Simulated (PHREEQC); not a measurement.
A solution holds 0.01 mol/kgw CuSO4, at 67 °C. It is in equilibrium with CO2 at log p = -3.5 (atm). Otherwise closed; pH follows from the charge balance.

The numbers come from PHREEQC with the ion-association model, wateq4f.dat.

**Question.** Give the saturation index SI = log(IAP/K) of Malachite (Cu2(OH)2CO3), Cu(OH)2 (Cu(OH)2), Tenorite (CuO), Chalcanthite (CuSO4:5H2O), before anything precipitates. Which could form?

**Answer.** Malachite -1.99; Cu(OH)2 -0.76; Tenorite +0.26; Chalcanthite -2.40. Supersaturated: Tenorite. (pH 4.47.)

At this temperature some constants are extrapolated from 25 °C, and those without enthalpy data are left unchanged.

A positive SI says that a solid can form, not how fast.
